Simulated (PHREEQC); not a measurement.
A made-up water analysis in mmol/kgw, 25 °C, pH 7.58, pe 11.9:

| constituent | mmol/kgw |
|---|---|
| Na | 1.86 |
| K | 4.31 |
| Ca | 6.11 |
| Mg | 1.07 |
| Cl | 10.4 |
| S(6) | 2.24 |
| Alkalinity (meq/kgw) | 7.9 |
| Sr | 0.0481 |
| Cd | 0.0114 |

Cl is adjusted to close the charge balance.
Valence states are taken as typed.

The numbers come from PHREEQC with the ion-association model, phreeqc.dat.

Question: Give the saturation index SI = log(IAP/K) of Celestite (SrSO4), Cd(OH)2 (Cd(OH)2), Gypsum (CaSO4:2H2O), before anything precipitates. Which could form?

Answer: Celestite -1.03; Cd(OH)2 -3.94; Gypsum -1.00. All of them are undersaturated. (pH 7.58.)
